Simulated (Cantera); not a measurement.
A closed system holds: 1 mol CHF3, 0.29 mol Si, 2.6 mol H2, held at 3027 °C and 1.00 Torr.

Equilibrium computed with Cantera from the NASA thermochemical tables; the gas is ideal and each condensed phase is pure. Candidate condensed phases: C, C6H6, C7H8, C8H18, Si, SiC; 113 gas species. The tables' values for SiF, SiF2, SiF3 are old estimates; treat these amounts as uncertain. The numbers say what is thermodynamically allowed, not how fast it happens.

Base state: H 0.564, F 0.203, HF 0.113, C 0.0637, Si 0.0244, C3 0.00837, C2 0.00719, CF 0.00518 (mole fractions); condensed: gas only.

### Question
What changes in the equilibrium state with this change: H2 from 2.6 to 6.2 mol?

### Answer
```json
[
 {"species": "H", "before": "0.564", "after": "0.742"},
 {"species": "F", "before": "0.203", "after": "0.105"},
 {"species": "HF", "before": "0.113", "after": "0.0767"},
 {"species": "Si", "before": "0.0244", "after": "0.0158"},
 {"species": "C", "before": "0.0637", "after": "0.0441"},
 {"species": "SiF3", "before": "8.14e-5", "after": "7.26e-6"},
 {"species": "SiF2", "before": "0.00213", "after": "0.000367"},
 {"species": "CF2", "before": "1.09e-5", "after": "2.00e-6"},
 {"species": "SiC2", "before": "0.000546", "after": "0.000169"},
 {"species": "C3", "before": "0.00837", "after": "0.00277"}
]
```
The tables' values for SiF, SiF2 are old estimates; treat these amounts as uncertain.
